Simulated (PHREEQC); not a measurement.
Make-up at 25 °C: 0.0068 mol NaHS, 0.034 mol NaOH and 0.047 mol NaAsO2 per kg of water. Closed to the air; pH follows from the charge balance.

All values are PHREEQC results (ion-association model, wateq4f.dat), not measurements.

Problem. The ionic strength comes out as 0.0907 mol/kgw. What activity coefficients do Na+, AsS(OH)(HS)-, HS-, OH-, HAsO3-2 get?

Solution. Na+ 0.79, AsS(OH)(HS)- 0.79, HS- 0.77, OH- 0.77, HAsO3-2 0.38.

No solid was allowed to form. The database's pK near 12.9 for HS-/S-2 is now thought far too low, so its S-2 is overstated. The polysulfide entries of wateq4f.dat were taken out for this run.
